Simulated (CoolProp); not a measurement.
The fluid at 298.15 K and 1.52 MPa (stagnation) flows isentropically through a choked orifice. The same conditions are run with several fluids, on thermodynamics alone (safety and materials aside).

The numbers come from the reference Helmholtz-energy equation of state of each fluid (CHF3 (R23): Penoncello 2003; methane: Setzmann 1991; fluorine: de Reuck 1990; ethylene: Smukala 2000; oxygen: Schmidt 1985) in CoolProp.

```csv
fluid,throat to inlet pressure ratio,mass flux (kg/(m² s)),throat temperature (K)
CHF3 (R23),0.569,5540,268.6
methane,(withheld),(withheld),256.9
fluorine,0.531,(withheld),(withheld)
ethylene,(withheld),3510,262.5
oxygen,0.527,3760,248.1
```

Q: Complete the blanks.

A: 
- methane, throat to inlet pressure ratio: 0.542
- methane, mass flux (kg/(m² s)): 2630
- fluorine, mass flux (kg/(m² s)): 4070
- fluorine, throat temperature (K): 251.0
- ethylene, throat to inlet pressure ratio: 0.556
